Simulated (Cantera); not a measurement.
Dilute partial oxidation

An isothermal, constant-pressure homogeneous reactor starts with C₂H₆ : O₂ : N₂ = 0.013 : 0.01 : 1 (molar parts), equivalence ratio 4.5, at 1175 K and 9.87 atm.

Cantera simulation using GRI-Mech 3.0 (53 species, 325 reactions); the numbers are that mechanism's predictions, not measurements.

```csv
t (s),x C₂H₆,x O₂,x HCN,x H₂,x CH₂O,x OH,x NO
8.00e-6,0.0127,0.00978,<1e-12,4.49e-9,2.72e-10,1.72e-11,<1e-12
2.20e-5,0.0127,0.00978,<1e-12,5.58e-8,2.21e-9,6.68e-11,<1e-12
6.02e-5,0.0127,0.00977,<1e-12,5.00e-7,2.98e-8,2.68e-10,<1e-12
0.000165,0.0127,0.00977,<1e-12,3.39e-6,4.50e-7,1.08e-9,<1e-12
0.000454,0.0127,0.00976,<1e-12,1.92e-5,3.17e-6,4.42e-9,<1e-12
0.00124,0.0124,0.00968,<1e-12,0.000153,1.40e-5,2.58e-8,<1e-12
0.00341,0.00741,0.00779,1.67e-12,0.00271,0.000263,4.55e-7,2.98e-12
0.00937,0.000574,0.000500,3.14e-10,0.00946,0.000102,1.84e-8,1.06e-10
0.0257,0.000269,6.37e-5,3.57e-10,0.0100,1.55e-5,1.26e-9,6.36e-11
0.0706,0.000168,9.73e-6,3.66e-10,0.0102,2.42e-6,3.59e-10,5.25e-11
0.194,0.000121,6.97e-7,3.69e-10,0.0105,2.43e-7,2.06e-10,5.29e-11
0.531,0.000102,3.41e-9,3.70e-10,0.0108,9.23e-9,1.71e-10,5.72e-11
1.46,9.25e-5,<1e-12,3.71e-10,0.0110,2.30e-9,1.60e-10,4.03e-11
4.00,8.35e-5,<1e-12,3.72e-10,0.0106,2.42e-9,1.44e-10,6.55e-12
```
x: mole fraction; the columns are a selection and need not sum to one.

Equilibrium at this temperature and pressure: C₂H₆ 6.57e-7, O₂ <1e-12, HCN 0.000534, H₂ 0.0264, CH₂O 2.48e-9, OH <1e-12, NO <1e-12 (gas phase only).
